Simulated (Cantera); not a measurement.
Reactions in the system N-O-Si

Standard-state values (1 bar) from the NASA 1993 polynomials, evaluated with Cantera. Values are per mole of reaction as written; species without (g) are pure solids or liquids, kept so even where they would boil at 1 bar.

2 Si2N2O → 4 Si + 3 N(g) + NO2(g)

```tsv
T (K)	ΔH° (kJ)	ΔS° (J/K)	ΔG° (kJ)	log10 K	condensed phases
300	3347.2	683.5	3142.2	-547.10	Si2N2O(s), Si(s)
1375	3338.3	680.4	2402.7	-91.28	Si2N2O(s), Si(s)
1450	3336.7	679.3	2351.8	-84.72	Si2N2O(s), Si(s)
1525	3335.1	678.2	2300.8	-78.81	Si2N2O(s), Si(s)
1600	3333.4	677.1	2250.0	-73.45	Si2N2O(s), Si(s)
1675	3331.6	676.0	2199.3	-68.58	Si2N2O(s), Si(s)
1750	3530.2	793.5	2141.5	-63.92	Si2N2O(s), Si(l)
1825	3527.6	792.1	2082.0	-59.59	Si2N2O(s), Si(l)
1900	3524.9	790.6	2022.7	-55.61	Si2N2O(s), Si(l)
```

4 NO(g) + 7 Si(g) → Si3N4 + 4 SiO(g)

```csv
T (K),ΔH° (kJ),ΔS° (J/K),ΔG° (kJ),log10 K
300,-4661.6,-1059.9,-4343.6,756.28
1375,-4658.4,-1071.5,-3185.0,120.99
1450,-4656.0,-1069.8,-3104.7,111.84
1525,-4653.5,-1068.2,-3024.5,103.59
1600,-4651.0,-1066.6,-2944.5,96.13
1675,-4648.4,-1065.0,-2864.6,89.33
1750,-4645.8,-1063.5,-2784.7,83.12
1825,-4643.2,-1062.0,-2705.0,77.42
1900,-4640.5,-1060.6,-2625.4,72.18
```

2 NO(g) + Si → N2O(g) + SiO(g)

```json
[
 {"T (K)": "300", "ΔH° (kJ)": "-201.4", "ΔS° (J/K)": "-8.8", "ΔG° (kJ)": "-198.7", "log10 K": "34.60", "condensed phases": "Si(s)"},
 {"T (K)": "1375", "ΔH° (kJ)": "-206.7", "ΔS° (J/K)": "-17.5", "ΔG° (kJ)": "-182.5", "log10 K": "6.93", "condensed phases": "Si(s)"},
 {"T (K)": "1450", "ΔH° (kJ)": "-207.0", "ΔS° (J/K)": "-17.7", "ΔG° (kJ)": "-181.2", "log10 K": "6.53", "condensed phases": "Si(s)"},
 {"T (K)": "1525", "ΔH° (kJ)": "-207.3", "ΔS° (J/K)": "-18.0", "ΔG° (kJ)": "-179.9", "log10 K": "6.16", "condensed phases": "Si(s)"},
 {"T (K)": "1600", "ΔH° (kJ)": "-207.6", "ΔS° (J/K)": "-18.2", "ΔG° (kJ)": "-178.5", "log10 K": "5.83", "condensed phases": "Si(s)"},
 {"T (K)": "1675", "ΔH° (kJ)": "-207.9", "ΔS° (J/K)": "-18.4", "ΔG° (kJ)": "-177.2", "log10 K": "5.52", "condensed phases": "Si(s)"},
 {"T (K)": "1750", "ΔH° (kJ)": "-258.3", "ΔS° (J/K)": "-48.2", "ΔG° (kJ)": "-174.0", "log10 K": "5.19", "condensed phases": "Si(l)"},
 {"T (K)": "1825", "ΔH° (kJ)": "-258.5", "ΔS° (J/K)": "-48.3", "ΔG° (kJ)": "-170.4", "log10 K": "4.88", "condensed phases": "Si(l)"},
 {"T (K)": "1900", "ΔH° (kJ)": "-258.7", "ΔS° (J/K)": "-48.4", "ΔG° (kJ)": "-166.8", "log10 K": "4.58", "condensed phases": "Si(l)"}
]
```
